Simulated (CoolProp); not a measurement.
A simple Rankine cycle with R1234yf: condensing at 314.15 K, boiler at 2.43 MPa, turbine inlet 353.4 K, turbine efficiency 0.6, pump efficiency 0.7, no recuperator. Each further row changes one setting.

The numbers come from the reference Helmholtz-energy equation of state, Lemmon 2022 in CoolProp.

```tsv
case	thermal efficiency (%)	net work (kJ/kg)	heat in (kJ/kg)	turbine exit temperature (K)	volume ratio over the turbine
as stated	[?]	[?]	145	[?]	[?]
turbine inlet 373.4 K	[?]	8.29	[?]	[?]	2.61
condensing temperature 306.15 K	5.4	8.53	157	314.6	[?]
boiler pressure 1.7 MPa	3.0	4.90	164	338.7	1.73
turbine efficiency 0.5	3.5	5.10	145	321.6	2.90
```

Task: What belongs in the gaps?

Result: 
- as stated, thermal efficiency (%): 4.5
- as stated, net work (kJ/kg): 6.50
- as stated, turbine exit temperature (K): 320.4
- as stated, volume ratio over the turbine: 2.87
- turbine inlet 373.4 K, thermal efficiency (%): 4.7
- turbine inlet 373.4 K, heat in (kJ/kg): 176
- turbine inlet 373.4 K, turbine exit temperature (K): 346.6
- condensing temperature 306.15 K, volume ratio over the turbine: 3.62
